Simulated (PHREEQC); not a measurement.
PHREEQC input (ion-association model, phreeqc.dat):

```
SOLUTION 1
  temp 20
  units mol/kgw
  pH 7 charge
  F 0.0011
  Cl 5.9e-05
  K 5.9e-05
END
```

Output (species under 1e-12 mol/kgw left out):

```
Initial solution 1.

-----------------------------Solution composition------------------------------

	Elements           Molality       Moles

	Cl                5.900e-05   5.900e-05
	F                 1.100e-03   1.100e-03
	K                 5.900e-05   5.900e-05

----------------------------Description of solution----------------------------

                                       pH  =   3.225      Charge balance
                                       pe  =   4.000
    Specific Conductance (µS/cm,  20°C)  = 223
                        Density (g/cm³)  =   0.99822
                               Volume (L)  =   1.00181
                        Activity of water  =   1.000
                 Ionic strength (mol/kgw)  =   6.720e-04
                       Mass of water (kg)  =   1.000e+00
                 Total alkalinity (eq/kg)  =  -1.100e-03
                       Temperature (°C)  =  20.00
                  Electrical balance (eq)  =  -4.053e-17
 Percent error, 100*(Cat-|An|)/(Cat+|An|)  =  -0.00
                               Iterations  =   7
                                  Total H  = 1.110135e+02
                                  Total O  = 5.550622e+01

----------------------------Distribution of species----------------------------

                                               Log       Log       Log    mole V
   Species          Molality    Activity  Molality  Activity     Gamma  cm³/mol

   H+              6.130e-04   5.961e-04    -3.213    -3.225    -0.012      0.00
   OH-             1.183e-11   1.148e-11   -10.927   -10.940    -0.013     -4.33
   H2O             5.551e+01   1.000e+00     1.744    -0.000     0.000     18.05
Cl            5.900e-05
   Cl-             5.900e-05   5.730e-05    -4.229    -4.242    -0.013     17.90
F             1.100e-03
   F-              6.119e-04   5.943e-04    -3.213    -3.226    -0.013     -1.39
   HF              4.859e-04   4.860e-04    -3.313    -3.313     0.000     12.26
   HF2-            1.094e-06   1.063e-06    -5.961    -5.974    -0.013     21.80
K             5.900e-05
   K+              5.900e-05   5.730e-05    -4.229    -4.242    -0.013      8.83

------------------------------Saturation indices-------------------------------

  Phase               SI** log IAP   log K(293 K,   1 atm)

  H2(g)           -14.49    -17.58   -3.09  H2
  H2O(g)           -1.63     -0.00    1.63  H2O
  O2(g)           -56.01    -58.87   -2.85  O2
  Sylvite          -9.36     -8.48    0.87  KCl

**For a gas, SI = log10(fugacity). Fugacity = pressure * phi / 1 atm.
  For ideal gases, phi = 1.
```

No solid was allowed to form. Rows of some solids may be left out of the saturation table. The pe isn't typed and stays at its default of 4, so the indices of metals, sulfur and redox gases mean little.
